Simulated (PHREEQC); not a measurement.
PHREEQC input (ion-association model, wateq4f.dat):

```
SOLUTION 1
  temp 55
  units mol/kgw
  pH 7 charge
  S(6) 0.07031
  Ni 0.095
  Cl 0.05
END
```

Output (species under 1e-08 mol/kgw left out):

```
Initial solution 1.

-----------------------------Solution composition------------------------------

	Elements           Molality       Moles

	Cl                5.000e-02   5.000e-02
	Ni                9.500e-02   9.500e-02
	S(6)              7.031e-02   7.031e-02

----------------------------Description of solution----------------------------

                                       pH  =   3.794      Charge balance
                                       pe  =   4.000
                        Activity of water  =   0.997
                 Ionic strength (mol/kgw)  =   2.080e-01
                       Mass of water (kg)  =   1.000e+00
                 Total alkalinity (eq/kg)  =  -6.200e-04
                       Temperature (°C)  =  55.00
                  Electrical balance (eq)  =  -6.231e-11
 Percent error, 100*(Cat-|An|)/(Cat+|An|)  =  -0.00
                               Iterations  =   7
                                  Total H  = 1.110131e+02
                                  Total O  = 5.578746e+01

----------------------------Distribution of species----------------------------

                                               Log       Log       Log    mole V
   Species          Molality    Activity  Molality  Activity     Gamma  cm³/mol

   H+              2.040e-04   1.605e-04    -3.690    -3.794    -0.104      0.00
   H2O             5.551e+01   9.970e-01     1.744    -0.001     0.000     18.28
Cl            5.000e-02
   Cl-             4.781e-02   3.326e-02    -1.321    -1.478    -0.158     (0)
   NiCl+           1.876e-03   1.373e-03    -2.727    -2.862    -0.135     (0)
   NiCl2           1.581e-04   1.658e-04    -3.801    -3.780     0.021     (0)
Ni            9.500e-02
   Ni+2            5.726e-02   1.644e-02    -1.242    -1.784    -0.542     (0)
   NiSO4           3.566e-02   3.741e-02    -1.448    -1.427     0.021     (0)
   NiCl+           1.876e-03   1.373e-03    -2.727    -2.862    -0.135     (0)
   NiCl2           1.581e-04   1.658e-04    -3.801    -3.780     0.021     (0)
   Ni(SO4)2-2      5.107e-05   1.466e-05    -4.292    -4.834    -0.542     (0)
   NiOH+           1.309e-07   9.579e-08    -6.883    -7.019    -0.135     (0)
S(6)          7.031e-02
   NiSO4           3.566e-02   3.741e-02    -1.448    -1.427     0.021     (0)
   SO4-2           3.413e-02   9.230e-03    -1.467    -2.035    -0.568     (0)
   HSO4-           4.162e-04   2.972e-04    -3.381    -3.527    -0.146     (0)
   Ni(SO4)2-2      5.107e-05   1.466e-05    -4.292    -4.834    -0.542     (0)

------------------------------Saturation indices-------------------------------

  Phase               SI** log IAP   log K(328 K,   1 atm)

  Bunsenite        -5.04      5.80   10.85  NiO
  H2(g)           -15.59    -18.86   -3.27  H2
  H2O(g)           -0.81     -0.00    0.80  H2O
  Morenosite       -1.67     -3.83   -2.16  NiSO4:7H2O
  Ni(OH)2          -7.04      5.80   12.84  Ni(OH)2
  Ni4(OH)6SO4     -18.41     13.59   32.00  Ni4(OH)6SO4
  O2(g)           -42.82    -45.87   -3.05  O2
  Retgersite       -1.86     -3.83   -1.97  NiSO4:6H2O

**For a gas, SI = log10(fugacity). Fugacity = pressure * phi / 1 atm.
  For ideal gases, phi = 1.
```

This is a speciation only: nothing precipitates in the calculation. Species that the database lacks are ignored. Away from 25 °C the constants follow the database's enthalpies or fits; those with neither stay at their 25 °C values. Rows of some solids may be left out of the saturation table. The pe isn't typed and stays at its default of 4, so the indices of metals, sulfur and redox gases mean little. Solids whose constants lack an enthalpy keep their 25 °C log K in the table.
